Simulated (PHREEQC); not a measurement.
Part of a PHREEQC output (ion-association model, wateq4f.dat) (species under 1e-09 mol/kgw left out):

```
Initial solution 1.

-----------------------------Solution composition------------------------------

	Elements           Molality       Moles

	Cl                2.011e-01   2.011e-01
	Fe(3)             6.700e-02   6.700e-02
	Na                3.458e-02   3.458e-02
	P                 3.400e-02   3.400e-02
	Se(6)             2.400e-04   2.400e-04

----------------------------Description of solution----------------------------

                                       pH  =   2.138      Charge balance
                                       pe  =   4.000
                        Activity of water  =   0.995
                 Ionic strength (mol/kgw)  =   2.757e-01
                       Mass of water (kg)  =   1.000e+00
                 Total alkalinity (eq/kg)  =  -1.340e-01
                       Temperature (°C)  =  25.00
                  Electrical balance (eq)  =   3.947e-12
 Percent error, 100*(Cat-|An|)/(Cat+|An|)  =   0.00
                               Iterations  =  13
                                  Total H  = 1.110991e+02
                                  Total O  = 5.565251e+01

----------------------------Distribution of species----------------------------

                                               Log       Log       Log    mole V
   Species          Molality    Activity  Molality  Activity     Gamma  cm³/mol

   H+              9.270e-03   7.281e-03    -2.033    -2.138    -0.105      0.00
   H2O             5.551e+01   9.951e-01     1.744    -0.002     0.000     18.07
Cl            2.011e-01
   Cl-             1.824e-01   1.254e-01    -0.739    -0.902    -0.163     (0)
   FeCl+2          1.323e-02   3.519e-03    -1.878    -2.454    -0.575     (0)
   FeCl2+          2.680e-03   1.971e-03    -2.572    -2.705    -0.133     (0)
   FeCl3           2.319e-05   2.471e-05    -4.635    -4.607     0.028     (0)
Fe(3)         6.700e-02
   FeH2PO4+2       3.391e-02   9.455e-03    -1.470    -2.024    -0.555     (0)
   FeCl+2          1.323e-02   3.519e-03    -1.878    -2.454    -0.575     (0)
   Fe+3            8.175e-03   9.293e-04    -2.088    -3.032    -0.944     (0)
   FeOH+2          3.083e-03   8.200e-04    -2.511    -3.086    -0.575     (0)
   FeCl2+          2.680e-03   1.971e-03    -2.572    -2.705    -0.133     (0)
   Fe2(OH)2+4      2.468e-03   1.810e-05    -2.608    -4.742    -2.135     (0)
   Fe3(OH)4+5      3.038e-04   1.403e-07    -3.517    -6.853    -3.335     (0)
   Fe(OH)2+        5.107e-05   3.711e-05    -4.292    -4.430    -0.139     (0)
   FeCl3           2.319e-05   2.471e-05    -4.635    -4.607     0.028     (0)
   FeHPO4+         1.106e-07   8.063e-08    -6.956    -7.093    -0.137     (0)
Na            3.458e-02
   Na+             3.458e-02   2.518e-02    -1.461    -1.599    -0.138     (0)
P             3.400e-02
   FeH2PO4+2       3.391e-02   9.455e-03    -1.470    -2.024    -0.555     (0)
   H2PO4-          5.202e-05   3.780e-05    -4.284    -4.422    -0.139     (0)
   H3PO4           3.803e-05   4.052e-05    -4.420    -4.392     0.028     (0)
   FeHPO4+         1.106e-07   8.063e-08    -6.956    -7.093    -0.137     (0)
   HPO4-2          1.212e-09   3.224e-10    -8.916    -9.492    -0.575     (0)
Se(6)         2.400e-04
   SeO4-2          2.119e-04   6.202e-05    -3.674    -4.207    -0.534     (0)
   HSeO4-          2.806e-05   2.064e-05    -4.552    -4.685    -0.133     (0)

------------------------------Saturation indices-------------------------------

  Phase               SI** log IAP   log K(298 K,   1 atm)

  Fe(OH)2.7Cl.3     5.50      2.46   -3.04  Fe(OH)2.7Cl0.3
  Fe(OH)3(a)       -1.52      3.38    4.89  Fe(OH)3
  Goethite          4.38      3.38   -1.00  FeOOH
  H2(g)           -12.28    -15.43   -3.15  H2
  H2O(g)           -1.51     -0.00    1.51  H2O
  Halite           -4.08     -2.50    1.58  NaCl
  Hematite         10.76      6.76   -4.01  Fe2O3
  Maghemite         0.37      6.76    6.39  Fe2O3
  O2(g)           -58.64    -61.53   -2.89  O2
  Strengite         3.66    -22.74  -26.40  FePO4:2H2O

**For a gas, SI = log10(fugacity). Fugacity = pressure * phi / 1 atm.
  For ideal gases, phi = 1.
```

Task: What share of the Se does its main species hold, and what mean charge does dissolved Se carry?

Result: SeO4-2 holds 88 % of the Se; over all its species the charge per Se is -1.88.

Precipitation was switched off in this run. Examples of supersaturated solids here: Strengite, Hematite (slow to form). Others may be too. H3PO4, which wateq4f.dat lacks, is added to it with the constant of phreeqc.dat. Rows of some solids may be left out of the saturation table. The pe isn't typed and stays at its default of 4, so the indices of metals, sulfur and redox gases mean little.
